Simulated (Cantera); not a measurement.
Charge: 1 mol CH₃F, 0.61 mol CH₄, 0.21 mol Si, at 1548.15 K and 0.0100 bar.

These are equilibrium values from Cantera (NASA tables, ideal gas, pure condensed phases), not measurements of a reactor. Candidate condensed phases: C, C₆H₆, C₇H₈, C₈H₁₈, Si, SiC; 113 gas species. The tables' values for SiF₃, SiF₂ are old estimates; treat these amounts as uncertain. Equilibrium is a limit: real reactors are often held back by kinetics, nucleation or transport.

Base state: H₂ 0.870, SiF₄ 0.0628, HF 0.0600, SiF₃ 0.00587, SiHF₃ 0.000624, H 0.000288, SiF₂ 0.000288, CH₄ 1.55e-5 (mole fractions); condensed: C(graphite).

What changes in the equilibrium state with this change: CH₃F replaced by CHF₃?


```tsv
species	before	after
HF	0.0600	0.718
H₂	0.870	0.212
SiF₄	0.0628	0.0695
SiF₂	0.000288	5.44e-7
SiHF₃	0.000624	1.41e-5
SiF₃	0.00587	0.000268
CH₄	1.55e-5	9.25e-7
C₂H₂ (acetylene)	1.37e-5	3.34e-6
C(graphite), mol	1.61	1.61
```
The tables' values for SiF₃ are old estimates; treat these amounts as uncertain.

What changes in the equilibrium state with this change: Si from 0.21 to 0.52 mol?


```
species             before    after
----------------  --------  -------
H₂                   0.870    0.893
SiF₄                0.0628   0.0641
HF                  0.0600   0.0250
SiF₃               0.00587   0.0146
SiH₂F₂             2.80e-6  1.73e-5
SiF₂              0.000288  0.00173
SiHF₃             0.000624  0.00157
CH₄                1.55e-5  1.63e-5
C₂H₂ (acetylene)   1.37e-5  1.40e-5
C(graphite), mol      1.61     1.34
SiC(s), mol              0    0.274
```
